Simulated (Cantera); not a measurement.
A Cantera script and what it prints.

```python
import numpy as np
import cantera as ct

gas_names = [...]  # 118 gases of nasa_gas.yaml made of C, Cl, F, H
cond_names = """
    C(gr) C6H6(L) C7H8(L) C8H18(L),n-octa
""".split()


# ... load() reads the species with a 1 bar reference pressure and builds the phases ...
atoms = {
    'CH2F2': {'C': 1, 'H': 2, 'F': 2},
    'CH4': {'C': 1, 'H': 4},
    'HCl': {'H': 1, 'CL': 1},
}
top_T = {'C(gr)': 4500}  # K; cautious upper limits of use, not melting points


# ... equilibrate(T, P, feed) seeds the gas with the atoms and calls Mixture.equilibrate('TP', solver="vcs", rtol=1e-11, max_steps=5000) ...
results = []
feed = {'CH2F2': 1, 'CH4': 0.012, 'HCl': 0.047}  # mol
P = 10000  # Pa
for T in [1723, 1923, 2123, 2323, 2523, 2723, 2923, 3123, 3323]:
    mix = equilibrate(T, P, feed)
    results.append((T, P, feed, dict(zip(mix.species_names, mix.species_moles))))
    x = sorted(zip(gas.X, gas.species_names), reverse=True)
    print(f"T = {T:g} K  P = {P:g} Pa  gas = {mix.phase_moles(0):.4g} mol")
    print("   x: " + "  ".join(f"{s} {v:.3e}" for v, s in x if v > 1e-06))
    print("   condensed (mol): " + ("  ".join(f"{mix.phase(i).name} {mix.phase_moles(i):.4g}"
          for i in range(1, mix.n_phases) if mix.phase_moles(i) > 1e-12) or "none"))
```

It prints:

```
T = 1723 K  P = 10000 Pa  gas = 2.071 mol
   x: HF 9.656e-01  HCL 2.260e-02  H2 1.160e-02  CL 9.371e-05  H 6.212e-05  C2H2,acetylene 1.050e-06
   condensed (mol): C(gr) 1.012
T = 1923 K  P = 10000 Pa  gas = 2.072 mol
   x: HF 9.653e-01  HCL 2.222e-02  H2 1.165e-02  CL 4.614e-04  H 3.216e-04  F 7.912e-06  C2H2,acetylene 5.260e-06
   condensed (mol): C(gr) 1.012
T = 2123 K  P = 10000 Pa  gas = 2.074 mol
   x: HF 9.642e-01  HCL 2.105e-02  H2 1.178e-02  CL 1.615e-03  H 1.231e-03  F 6.635e-05  C2H2,acetylene 1.951e-05  CF2 1.100e-06
   condensed (mol): C(gr) 1.012
T = 2323 K  P = 10000 Pa  gas = 2.08 mol
   x: HF 9.613e-01  HCL 1.842e-02  H2 1.190e-02  CL 4.178e-03  H 3.756e-03  F 3.863e-04  C2H2,acetylene 5.760e-05  CF 6.999e-06  CF2 6.413e-06
   condensed (mol): C(gr) 1.012
T = 2523 K  P = 10000 Pa  gas = 2.091 mol
   x: HF 9.545e-01  HCL 1.427e-02  H2 1.162e-02  H 9.474e-03  CL 8.204e-03  F 1.725e-03  C2H2,acetylene 1.384e-04  CF 6.043e-05  CF2 2.886e-05  C2H 8.502e-06  C3 7.085e-06  C 2.277e-06  C2HCL 2.021e-06  C2HF 2.004e-06
   condensed (mol): C(gr) 1.011
T = 2723 K  P = 10000 Pa  gas = 2.113 mol
   x: HF 9.395e-01  H 2.026e-02  CL 1.263e-02  H2 1.070e-02  HCL 9.609e-03  F 6.335e-03  CF 3.869e-04  C2H2,acetylene 2.740e-04  C3 1.191e-04  CF2 1.085e-04  C2H 5.736e-05  C 2.771e-05  C2 1.145e-05  C2HF 7.907e-06  C2HCL 3.927e-06  C4H2 2.915e-06
   condensed (mol): C(gr) 1.009
T = 2923 K  P = 10000 Pa  gas = 2.157 mol
   x: HF 9.055e-01  H 3.888e-02  F 1.917e-02  CL 1.590e-02  H2 9.848e-03  HCL 5.884e-03  CF 1.882e-03  C3 1.342e-03  C2H2,acetylene 4.870e-04  CF2 3.280e-04  C2H 2.949e-04  C 2.389e-04  C2 1.343e-04  C2HF 2.520e-05  C5 1.934e-05  C4H2 1.004e-05  C2HCL 5.984e-06  CH 3.835e-06  C4 3.621e-06  C2H2,vinylidene 1.279e-06
   condensed (mol): C(gr) 0.9936
T = 3123 K  P = 10000 Pa  gas = 2.264 mol
   x: HF 8.287e-01  H 7.067e-02  F 4.635e-02  CL 1.725e-02  C3 1.097e-02  H2 9.691e-03  CF 6.846e-03  HCL 3.499e-03  C 1.559e-03  C2H 1.260e-03  C2 1.142e-03  C2H2,acetylene 8.491e-04  CF2 7.251e-04  C5 2.872e-04  C2HF 6.527e-05  C4 5.201e-05  C4H2 3.106e-05  CH 1.794e-05  C2HCL 7.854e-06  C2H2,vinylidene 3.513e-06  CCL 2.122e-06  CH2 1.252e-06  C6H2 1.209e-06
   condensed (mol): C(gr) 0.8977
T = 3323 K  P = 10000 Pa  gas = 2.622 mol
   x: HF 6.541e-01  H 1.173e-01  F 8.785e-02  C3 6.893e-02  CF 1.851e-02  CL 1.604e-02  H2 9.172e-03  C 8.099e-03  C2 7.463e-03  C2H 4.410e-03  C5 3.050e-03  HCL 1.875e-03  C2H2,acetylene 1.327e-03  CF2 1.103e-03  C4 5.388e-04  C2HF 1.283e-04  C4H2 8.008e-05  CH 6.819e-05  C2HCL 8.425e-06  C2H2,vinylidene 8.159e-06  C6H2 5.173e-06  CCL 4.536e-06  CH2 2.807e-06  C2F2 1.418e-06
   condensed (mol): C(gr) 0.2804
```

Equilibrium computed with Cantera from the NASA thermochemical tables; the gas is ideal and each condensed phase is pure.
